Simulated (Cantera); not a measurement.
Input (Python, Cantera) and output of one run.

```python
import numpy as np
import cantera as ct

gas_names = """
    TiCL3 CHCL3 H CH3 C3H8 C2H4
""".split()
cond_names = """
    TiCL4(L) TiCL3(s) TiC(s) TiC(L) TiCL2(s)
""".split()


# ... load() reads the species with a 1 bar reference pressure and builds the phases ...
species = {s.name: s for s in load("nasa_gas.yaml", gas_names) + load("nasa_condensed.yaml", cond_names)}
# Each term lists the table entries of one substance; the one whose range holds T is used.
reactions = {
    '3 TiCl3(g) + CHCl3(g) + 2 H(g) = 3 TiCl4 + CH3(g)':
        [(-3, ['TiCL3']), (-1, ['CHCL3']), (-2, ['H']), (3, ['TiCL4(L)']), (1, ['CH3'])],
    'C3H8(g) + 2 TiCl3 + TiC = 3 TiCl2 + 2 C2H4(g)':
        [(-1, ['C3H8']), (-2, ['TiCL3(s)']), (-1, ['TiC(s)', 'TiC(L)']), (3, ['TiCL2(s)']), (2, ['C2H4'])],
}


def pick(names, T):
    return next(species[n] for n in names if species[n].thermo.min_temp <= T <= species[n].thermo.max_temp)


results = []
for label, terms in reactions.items():
    print(label)
    print("     T/K   dH/kJ  dS/(J/K)   dG/kJ   log10 K")
    for T in [300, 400, 425, 450, 475, 500, 525, 550]:
        used = [(nu, pick(names, T)) for nu, names in terms]
        dH = sum(nu * s.thermo.h(T) for nu, s in used) / 1e6
        dS = sum(nu * s.thermo.s(T) for nu, s in used) / 1e3
        dG = dH - T * dS / 1e3
        logK = -dG * 1e6 / (ct.gas_constant * T * np.log(10))
        results.append((label, T, dH, dS, dG, logK, [s.name for _, s in used]))
        print(f"{T:8g} {dH:8.1f} {dS:8.1f} {dG:8.1f} {logK:8.2f}")
```

Output:

```
3 TiCl3(g) + CHCl3(g) + 2 H(g) = 3 TiCl4 + CH3(g)
     T/K   dH/kJ  dS/(J/K)   dG/kJ   log10 K
     300   -980.5   -523.6   -823.4   143.36
     400   -966.7   -483.8   -773.2   100.97
     425   -963.5   -476.0   -761.2    93.55
     450   -960.4   -468.9   -749.4    86.98
     475   -957.4   -462.4   -737.7    81.13
     500   -954.4   -456.2   -726.3    75.87
     525   -951.4   -450.5   -714.9    71.13
     550   -948.5   -445.0   -703.7    66.83
C3H8(g) + 2 TiCl3 + TiC = 3 TiCl2 + 2 C2H4(g)
     T/K   dH/kJ  dS/(J/K)   dG/kJ   log10 K
     300    290.8    126.5    252.9   -44.03
     400    290.2    124.7    240.3   -31.38
     425    290.0    124.3    237.2   -29.15
     450    289.9    123.9    234.1   -27.17
     475    289.7    123.6    231.0   -25.40
     500    289.6    123.4    227.9   -23.81
     525    289.5    123.1    224.8   -22.37
     550    289.4    122.9    221.8   -21.06
```

Cantera with NASA thermochemical tables; ideal gases at 1 bar, condensed phases pure. TiC: taken at fixed stoichiometry. Condensed species are held in their standard states even where they would react or evaporate.
